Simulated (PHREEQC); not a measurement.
PHREEQC input (ion-association model, phreeqc.dat):

```
SOLUTION 1
  temp 3.2
  units mol/kgw
  pH 7 charge
  S(6) 0.476
  Zn 0.21
  Na 0.5
END
```

Output:

```
Initial solution 1.

-----------------------------Solution composition------------------------------

	Elements           Molality       Moles

	Na                5.000e-01   5.000e-01
	S(6)              4.760e-01   4.760e-01
	Zn                2.100e-01   2.100e-01

----------------------------Description of solution----------------------------

                                       pH  =   2.081      Charge balance
                                       pe  =   4.000
    Specific Conductance (µS/cm,   3°C)  = 19056
                        Density (g/cm³)  =   1.06851
                               Volume (L)  =   1.00231
                        Activity of water  =   0.984
                 Ionic strength (mol/kgw)  =   9.260e-01
                       Mass of water (kg)  =   1.000e+00
                 Total alkalinity (eq/kg)  =  -3.200e-02
                       Temperature (°C)  =   3.20
                  Electrical balance (eq)  =   1.792e-10
 Percent error, 100*(Cat-|An|)/(Cat+|An|)  =   0.00
                               Iterations  =   9
                                  Total H  = 1.110444e+02
                                  Total O  = 5.741022e+01

----------------------------Distribution of species----------------------------

                                               Log       Log       Log    mole V
   Species          Molality    Activity  Molality  Activity     Gamma  cm³/mol

   H+              1.104e-02   8.291e-03    -1.957    -2.081    -0.124      0.00
   OH-             3.144e-13   1.866e-13   -12.503   -12.729    -0.226     -4.00
   H2O             5.551e+01   9.842e-01     1.744    -0.007     0.000     18.02
H(0)          9.939e-16
   H2              4.969e-16   6.151e-16   -15.304   -15.211     0.093     28.64
Na            5.000e-01
   Na+             4.348e-01   3.205e-01    -0.362    -0.494    -0.132     -1.71
   NaSO4-          6.516e-02   4.341e-02    -1.186    -1.362    -0.176     22.03
   NaOH            4.833e-24   5.982e-24   -23.316   -23.223     0.093     (0)
O(0)          0.000e+00
   O2              0.000e+00   0.000e+00   -69.655   -69.562     0.093     28.02
S(6)          4.760e-01
   SO4-2           1.877e-01   3.137e-02    -0.726    -1.504    -0.777     12.54
   ZnSO4           6.771e-02   8.380e-02    -1.169    -1.077     0.093     26.77
   Zn(SO4)2-2      6.723e-02   2.561e-02    -1.172    -1.592    -0.419    -25.17
   NaSO4-          6.516e-02   4.341e-02    -1.186    -1.362    -0.176     22.03
   HSO4-           2.096e-02   1.647e-02    -1.679    -1.783    -0.105     38.64
Zn            2.100e-01
   Zn+2            7.507e-02   1.366e-02    -1.125    -1.865    -0.740    -22.59
   ZnSO4           6.771e-02   8.380e-02    -1.169    -1.077     0.093     26.77
   Zn(SO4)2-2      6.723e-02   2.561e-02    -1.172    -1.592    -0.419    -25.17
   ZnOH+           3.801e-10   2.986e-10    -9.420    -9.525    -0.105     (0)
   Zn(OH)2         1.958e-15   2.423e-15   -14.708   -14.616     0.093     (0)
   Zn(OH)3-        1.158e-24   9.096e-25   -23.936   -24.041    -0.105     (0)
   Zn(OH)4-2       4.493e-35   1.711e-35   -34.347   -34.767    -0.419     (0)

------------------------------Saturation indices-------------------------------

  Phase               SI** log IAP   log K(276 K,   1 atm)

  H2(g)           -12.18    -15.21   -3.03  H2
  H2O(g)           -2.12     -0.01    2.11  H2O
  O2(g)           -66.87    -69.56   -2.70  O2
  Zn(OH)2(e)       -9.22      2.28   11.50  Zn(OH)2

**For a gas, SI = log10(fugacity). Fugacity = pressure * phi / 1 atm.
  For ideal gases, phi = 1.
```

This is a speciation only: nothing precipitates in the calculation. Ionic strength above about 0.7 mol/kgw puts this run outside the model's range. Complexes and solids missing from the database can't appear. At this temperature some constants are extrapolated from 25 °C, and those without enthalpy data are left unchanged. Rows of some solids may be left out of the saturation table. The pe isn't typed and stays at its default of 4, so the indices of metals, sulfur and redox gases mean little. The printed conductance leaves out ions that have no diffusion coefficient in the database. Solids whose constants lack an enthalpy keep their 25 °C log K in the table.
